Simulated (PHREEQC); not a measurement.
Dissolve 0.0031 mol/kgw NaBr and 0.0004 mol/kgw (NH4)2SiF6 at 25 °C. Closed to the air; pH follows from the charge balance.

All values are PHREEQC results (ion-association model, phreeqc.dat), not measurements.

### Question
Give the saturation index SI = log(IAP/K) of Chalcedony (SiO2), SiO2(a) (SiO2), Quartz (SiO2), before anything precipitates. Which could form?

### Answer
Chalcedony +0.07; SiO2(a) -0.77; Quartz +0.50. Supersaturated: Chalcedony, Quartz. (pH 3.31.)

SiF6-2 is the database's only silicon fluoride.
